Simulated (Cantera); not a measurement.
Input (Python, Cantera) and output of one run.

```python
import numpy as np
import cantera as ct

gas_names = """
    Fe FeO N NO NO2 NO3 N2 N2O O O2 O3 S SN SO SO2 SO3 S2 S2O S8
""".split()
cond_names = """
    Fe(a) Fe(c) Fe(d) Fe(L) FeO(s) FeO(L) FeS(a) FeS(b) FeS(c) FeS(L) FeSO4(s) FeS2(s) Fe2O3(s)
    Fe2S3O12(s) Fe3O4(s) S(cr1) S(cr2) S(L)
""".split()


# ... load() reads the species with a 1 bar reference pressure and builds the phases ...
atoms = {
    'FeS': {'Fe': 1, 'S': 1},
    'O2': {'O': 2},
    'N2': {'N': 2},
}
top_T = {'FeSO4(s)': 950, 'FeS2(s)': 1010, 'Fe2O3(s)': 1830, 'Fe2S3O12(s)': 1100, 'Fe3O4(s)': 1870}  # K; cautious upper limits of use, not melting points


# ... equilibrate(T, P, feed) seeds the gas with the atoms and calls Mixture.equilibrate('TP', solver="gibbs", rtol=1e-10, max_steps=50000) ...
results = []
feed = {'FeS': 1, 'O2': 0.16, 'N2': 3.6}  # mol
for P in [1000, 2300, 5400, 13000, 29000, 68000, 160000, 370000, 860000, 2000000]:
    for T in [748, 798, 848, 898, 948, 998, 1048, 1098, 1148, 1198, 1248, 1298]:
        mix = equilibrate(T, P, feed)
        results.append((T, P, feed, dict(zip(mix.species_names, mix.species_moles))))

for T, P, feed, n in results:
    print(f"{T:7g} {P:10.4g}  " + (" + ".join(c for c in cond_names if n.get(c, 0) > 1e-12) or "gas only"))
```

It prints:

```
    748       1000  FeS(c) + FeS2(s) + Fe3O4(s)
    798       1000  FeS(c) + Fe3O4(s)
    848       1000  FeS(c) + Fe3O4(s)
    898       1000  FeS(c) + Fe3O4(s)
    948       1000  FeS(c) + Fe3O4(s)
    998       1000  FeS(c) + Fe3O4(s)
   1048       1000  FeS(c) + Fe3O4(s)
   1098       1000  FeS(c) + Fe3O4(s)
   1148       1000  FeO(s) + FeS(c)
   1198       1000  FeO(s) + FeS(c)
   1248       1000  FeO(s) + FeS(c)
   1298       1000  FeO(s) + FeS(c)
    748       2300  FeS(c) + FeS2(s) + Fe3O4(s)
    798       2300  FeS(c) + Fe3O4(s)
    848       2300  FeS(c) + Fe3O4(s)
    898       2300  FeS(c) + Fe3O4(s)
    948       2300  FeS(c) + Fe3O4(s)
    998       2300  FeS(c) + Fe3O4(s)
   1048       2300  FeS(c) + Fe3O4(s)
   1098       2300  FeS(c) + Fe3O4(s)
   1148       2300  FeS(c) + Fe3O4(s)
   1198       2300  FeO(s) + FeS(c)
   1248       2300  FeO(s) + FeS(c)
   1298       2300  FeO(s) + FeS(c)
    748       5400  FeS(c) + FeS2(s) + Fe3O4(s)
    798       5400  FeS(c) + Fe3O4(s)
    848       5400  FeS(c) + Fe3O4(s)
    898       5400  FeS(c) + Fe3O4(s)
    948       5400  FeS(c) + Fe3O4(s)
    998       5400  FeS(c) + Fe3O4(s)
   1048       5400  FeS(c) + Fe3O4(s)
   1098       5400  FeS(c) + Fe3O4(s)
   1148       5400  FeS(c) + Fe3O4(s)
   1198       5400  FeO(s) + FeS(c)
   1248       5400  FeO(s) + FeS(c)
   1298       5400  FeO(s) + FeS(c)
    748    1.3e+04  FeS(c) + FeS2(s) + Fe3O4(s)
    798    1.3e+04  FeS(c) + Fe3O4(s)
    848    1.3e+04  FeS(c) + Fe3O4(s)
    898    1.3e+04  FeS(c) + Fe3O4(s)
    948    1.3e+04  FeS(c) + Fe3O4(s)
    998    1.3e+04  FeS(c) + Fe3O4(s)
   1048    1.3e+04  FeS(c) + Fe3O4(s)
   1098    1.3e+04  FeS(c) + Fe3O4(s)
   1148    1.3e+04  FeS(c) + Fe3O4(s)
   1198    1.3e+04  FeS(c) + Fe3O4(s)
   1248    1.3e+04  FeO(s) + FeS(c)
   1298    1.3e+04  FeO(s) + FeS(c)
    748    2.9e+04  FeS(c) + FeS2(s) + Fe3O4(s)
    798    2.9e+04  FeS(c) + FeS2(s) + Fe3O4(s)
    848    2.9e+04  FeS(c) + Fe3O4(s)
    898    2.9e+04  FeS(c) + Fe3O4(s)
    948    2.9e+04  FeS(c) + Fe3O4(s)
    998    2.9e+04  FeS(c) + Fe3O4(s)
   1048    2.9e+04  FeS(c) + Fe3O4(s)
   1098    2.9e+04  FeS(c) + Fe3O4(s)
   1148    2.9e+04  FeS(c) + Fe3O4(s)
   1198    2.9e+04  FeS(c) + Fe3O4(s)
   1248    2.9e+04  FeS(c) + Fe3O4(s)
   1298    2.9e+04  FeO(s) + FeS(c)
    748    6.8e+04  FeS(c) + FeS2(s) + Fe3O4(s)
    798    6.8e+04  FeS(c) + FeS2(s) + Fe3O4(s)
    848    6.8e+04  FeS(c) + Fe3O4(s)
    898    6.8e+04  FeS(c) + Fe3O4(s)
    948    6.8e+04  FeS(c) + Fe3O4(s)
    998    6.8e+04  FeS(c) + Fe3O4(s)
   1048    6.8e+04  FeS(c) + Fe3O4(s)
   1098    6.8e+04  FeS(c) + Fe3O4(s)
   1148    6.8e+04  FeS(c) + Fe3O4(s)
   1198    6.8e+04  FeS(c) + Fe3O4(s)
   1248    6.8e+04  FeS(c) + Fe3O4(s)
   1298    6.8e+04  FeO(s) + FeS(c)
    748    1.6e+05  FeS(c) + FeS2(s) + Fe3O4(s)
    798    1.6e+05  FeS(c) + FeS2(s) + Fe3O4(s)
    848    1.6e+05  FeS(c) + Fe3O4(s)
    898    1.6e+05  FeS(c) + Fe3O4(s)
    948    1.6e+05  FeS(c) + Fe3O4(s)
    998    1.6e+05  FeS(c) + Fe3O4(s)
   1048    1.6e+05  FeS(c) + Fe3O4(s)
   1098    1.6e+05  FeS(c) + Fe3O4(s)
   1148    1.6e+05  FeS(c) + Fe3O4(s)
   1198    1.6e+05  FeS(c) + Fe3O4(s)
   1248    1.6e+05  FeS(c) + Fe3O4(s)
   1298    1.6e+05  FeS(c) + Fe3O4(s)
    748    3.7e+05  FeS(c) + FeS2(s) + Fe3O4(s)
    798    3.7e+05  FeS(c) + FeS2(s) + Fe3O4(s)
    848    3.7e+05  FeS(c) + FeS2(s) + Fe3O4(s)
    898    3.7e+05  FeS(c) + Fe3O4(s)
    948    3.7e+05  FeS(c) + Fe3O4(s)
    998    3.7e+05  FeS(c) + Fe3O4(s)
   1048    3.7e+05  FeS(c) + Fe3O4(s)
   1098    3.7e+05  FeS(c) + Fe3O4(s)
   1148    3.7e+05  FeS(c) + Fe3O4(s)
   1198    3.7e+05  FeS(c) + Fe3O4(s)
   1248    3.7e+05  FeS(c) + Fe3O4(s)
   1298    3.7e+05  FeS(c) + Fe3O4(s)
    748    8.6e+05  FeS(c) + FeS2(s) + Fe3O4(s)
    798    8.6e+05  FeS(c) + FeS2(s) + Fe3O4(s)
    848    8.6e+05  FeS(c) + FeS2(s) + Fe3O4(s)
    898    8.6e+05  FeS(c) + Fe3O4(s)
    948    8.6e+05  FeS(c) + Fe3O4(s)
    998    8.6e+05  FeS(c) + Fe3O4(s)
   1048    8.6e+05  FeS(c) + Fe3O4(s)
   1098    8.6e+05  FeS(c) + Fe3O4(s)
   1148    8.6e+05  FeS(c) + Fe3O4(s)
   1198    8.6e+05  FeS(c) + Fe3O4(s)
   1248    8.6e+05  FeS(c) + Fe3O4(s)
   1298    8.6e+05  FeS(c) + Fe3O4(s)
    748      2e+06  FeS(c) + FeS2(s) + Fe3O4(s)
    798      2e+06  FeS(c) + FeS2(s) + Fe3O4(s)
    848      2e+06  FeS(c) + FeS2(s) + Fe3O4(s)
    898      2e+06  FeS(c) + Fe3O4(s)
    948      2e+06  FeS(c) + Fe3O4(s)
    998      2e+06  FeS(c) + Fe3O4(s)
   1048      2e+06  FeS(c) + Fe3O4(s)
   1098      2e+06  FeS(c) + Fe3O4(s)
   1148      2e+06  FeS(c) + Fe3O4(s)
   1198      2e+06  FeS(c) + Fe3O4(s)
   1248      2e+06  FeS(c) + Fe3O4(s)
   1298      2e+06  FeS(c) + Fe3O4(s)
```

Equilibrium computed with Cantera from the NASA thermochemical tables; the gas is ideal and each condensed phase is pure. Metal and sulfide melt together well below either melting point, which pure phases cannot show. Mutual solubility and eutectic melting of coexisting phases are not modelled. The tables' stoichiometric FeO is somewhat more stable than real wüstite, so its field is too wide. FeO, FeS: taken at fixed stoichiometry.
